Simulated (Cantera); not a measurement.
**Stirred combustor or abatement burner**

A perfectly stirred reactor is fed with C2H6 : O2 : N2 = 1 : 8.33 : 31.3 (molar parts), equivalence ratio 0.42, at 5180 Torr; it is adiabatic with a 475 K inlet, and is followed from long to short residence time, starting on the burning branch (τ in s: 0.066, 0.027, 0.011, 0.0044, 0.0018, 0.00072, 0.00029, 0.00012, 4.7e-05, 1.9e-05).

Computed with Cantera and GRI-Mech 3.0 (53 species, 325 reactions).

| τ (s) | T (K) | x C2H6 | x O2 | x H | x CH2 | x HCN | x HO2 | x CH2CO |
|---|---|---|---|---|---|---|---|---|
| 0.066 | 1483 | 4.02e-6 | 0.118 | 3.06e-7 | 6.43e-10 | 5.70e-10 | 4.60e-6 | 7.92e-6 |
| 0.027 | 1479 | 8.06e-6 | 0.118 | 7.04e-7 | 1.75e-9 | 9.15e-10 | 9.01e-6 | 1.54e-5 |
| 0.011 | 1471 | 1.71e-5 | 0.118 | 1.61e-6 | 4.73e-9 | 1.22e-9 | 1.85e-5 | 3.12e-5 |
| 0.0044 | 1448 | 4.58e-5 | 0.120 | 3.51e-6 | 1.20e-8 | 1.13e-9 | 4.40e-5 | 7.58e-5 |
| 0.0018 | 475 | 0.0246 | 0.205 | <1e-12 | <1e-12 | <1e-12 | <1e-12 | <1e-12 |
| 0.00072 | 475 | 0.0246 | 0.205 | <1e-12 | <1e-12 | <1e-12 | <1e-12 | <1e-12 |
| 0.00029 | 475 | 0.0246 | 0.205 | <1e-12 | <1e-12 | <1e-12 | <1e-12 | <1e-12 |
| 0.00012 | 475 | 0.0246 | 0.205 | <1e-12 | <1e-12 | <1e-12 | <1e-12 | <1e-12 |
| 4.7e-5 | 475 | 0.0246 | 0.205 | <1e-12 | <1e-12 | <1e-12 | <1e-12 | <1e-12 |
| 1.9e-5 | 475 | 0.0246 | 0.205 | <1e-12 | <1e-12 | <1e-12 | <1e-12 | <1e-12 |
x: mole fraction; the columns are a selection and need not sum to one.
